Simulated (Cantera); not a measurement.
An isothermal, constant-pressure homogeneous reactor starts with CH₄ : CO₂ : H₂ : N₂ = 1 : 1.8 : 0.062 : 0.004 (molar parts), at 1350 K and 1.00 bar.

Computed with Cantera and GRI-Mech 3.0 (53 species, 325 reactions).

x: mole fraction; the columns are a selection and need not sum to one.

| t (s) | x CH₄ | x CO₂ | x H₂ | x CH₂CO | x OH | x HO₂ | x H₂O |
|---|---|---|---|---|---|---|---|
| 0.000500 | 0.349 | 0.628 | 0.0216 | <1e-12 | 1.02e-10 | <1e-12 | 2.97e-7 |
| 0.00106 | 0.349 | 0.628 | 0.0216 | <1e-12 | 1.71e-10 | <1e-12 | 1.13e-6 |
| 0.00226 | 0.349 | 0.628 | 0.0216 | <1e-12 | 2.17e-10 | <1e-12 | 3.65e-6 |
| 0.00480 | 0.349 | 0.628 | 0.0217 | 2.00e-12 | 2.34e-10 | <1e-12 | 9.73e-6 |
| 0.0102 | 0.349 | 0.628 | 0.0217 | 1.17e-11 | 2.59e-10 | <1e-12 | 2.38e-5 |
| 0.0217 | 0.349 | 0.628 | 0.0217 | 6.67e-11 | 3.03e-10 | <1e-12 | 5.77e-5 |
| 0.0461 | 0.348 | 0.628 | 0.0219 | 3.84e-10 | 3.71e-10 | <1e-12 | 0.000144 |
| 0.0980 | 0.347 | 0.627 | 0.0223 | ? | 4.60e-10 | <1e-12 | 0.000366 |
| 0.208 | 0.346 | 0.626 | 0.0234 | ? | 5.57e-10 | <1e-12 | 0.000919 |
| 0.443 | 0.341 | 0.623 | 0.0263 | ? | 7.00e-10 | <1e-12 | 0.00223 |
| 0.941 | 0.332 | 0.616 | 0.0327 | ? | 1.01e-9 | <1e-12 | 0.00545 |
| 2.00 | 0.314 | 0.599 | 0.0438 | ? | 1.70e-9 | <1e-12 | 0.0139 |

Question: What belongs in the gaps?

Answer: 
- 0.0980, x CH₂CO: 2.11e-9
- 0.208, x CH₂CO: 9.85e-9
- 0.443, x CH₂CO: 3.91e-8
- 0.941, x CH₂CO: 1.50e-7
- 2.00, x CH₂CO: 5.43e-7
